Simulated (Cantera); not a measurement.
Cantera run, input and output.

```python
import numpy as np
import cantera as ct

gas = ct.Solution("gri30.yaml")
gas.TPX = 325, 101325, {'C2H4': 1, 'O2': 2.73, 'N2': 10.3}
inlet = ct.Reservoir(gas, clone=True)
gas.equilibrate("HP")  # start burning
reactor = ct.IdealGasConstPressureReactor(gas, energy="on", clone=False)
exhaust = ct.Reservoir(gas, clone=True)
tau = [0.11, 0.056, 0.028, 0.014, 0.0068, 0.0034, 0.0017, 0.00084, 0.00042, 0.00021, 0.0001, 5.1e-05][0]
for a, b in ((inlet, reactor), (reactor, exhaust)):
    ct.MassFlowController(a, b, mdot=lambda t: reactor.mass / tau)
net = ct.ReactorNet([reactor])
show = ['C2H4', 'O2', 'HCO', 'C2H2', 'H2', 'NO2']

rows = []
print(f"{'tau/s':>10s}{'T/K':>9s}" + "".join(f"{s:>11s}" for s in show))
for tau in [0.11, 0.056, 0.028, 0.014, 0.0068, 0.0034, 0.0017, 0.00084, 0.00042, 0.00021, 0.0001, 5.1e-05]:
    net.initial_time = 0.0
    net.advance(30 * tau)
    before = gas.X
    net.advance(40 * tau)
    drift = np.max(np.abs(gas.X - before) / (gas.X + 1e-9))
    rows.append([gas.T, *gas[show].X, drift])
    print(f"{tau:10.3e}{gas.T:9.1f}" + "".join(f"{x:11.3e}" for x in gas[show].X))
```

Result:

```
     tau/s      T/K       C2H4         O2        HCO       C2H2         H2        NO2
 1.100e-01   2387.4  8.310e-07  3.688e-03  3.078e-08  2.094e-06  8.720e-03  2.172e-07
 5.600e-02   2376.9  1.517e-06  4.235e-03  5.094e-08  3.475e-06  8.966e-03  1.950e-07
 2.800e-02   2359.2  2.722e-06  5.112e-03  9.129e-08  5.455e-06  9.383e-03  1.661e-07
 1.400e-02   2332.4  4.725e-06  6.380e-03  1.702e-07  8.049e-06  1.002e-02  1.324e-07
 6.800e-03   2293.8  8.179e-06  8.125e-03  3.325e-07  1.160e-05  1.093e-02  9.603e-08
 3.400e-03   2247.1  1.375e-05  1.013e-02  6.372e-07  1.638e-05  1.202e-02  6.552e-08
 1.700e-03   2193.1  2.338e-05  1.232e-02  1.222e-06  2.369e-05  1.324e-02  4.305e-08
 8.400e-04   2134.0  4.127e-05  1.465e-02  2.369e-06  3.610e-05  1.448e-02  2.821e-08
 4.200e-04   2074.6  7.518e-05  1.706e-02  4.564e-06  5.787e-05  1.558e-02  1.913e-08
 2.100e-04   2015.8  1.446e-04  1.986e-02  8.917e-06  9.944e-05  1.649e-02  1.335e-08
 1.000e-04   1949.7  3.194e-04  2.422e-02  1.893e-05  1.962e-04  1.723e-02  9.198e-09
 5.100e-05   1868.6  7.871e-04  3.201e-02  4.030e-05  4.309e-04  1.805e-02  6.264e-09
```

Model: GRI-Mech 3.0 (53 species, 325 reactions), integrated in Cantera. GRI-Mech 3.0 was tuned for natural gas; its chemistry of ethylene as a main component is partial and can be far from experiment.
